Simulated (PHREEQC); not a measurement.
A solution holds 3.9 mol/kgw NaOH, 0.05 mol/kgw Na2SO4 and 0.00069 mol/kgw H4SiO4, at 25 °C. Closed to the air; pH follows from the charge balance.

Computed with PHREEQC (Pitzer model, pitzer.dat).

Q: Give the saturation index SI = log(IAP/K) of Thenardite (Na2SO4), Mirabilite (Na2SO4:10H2O), before anything precipitates. Which could form?

A: Thenardite -1.69; Mirabilite -1.49. All of them are undersaturated. (pH 14.68.)

In brines, pH and single-ion activities rest on the MacInnes convention.

A positive SI says that a solid can form, not how fast.
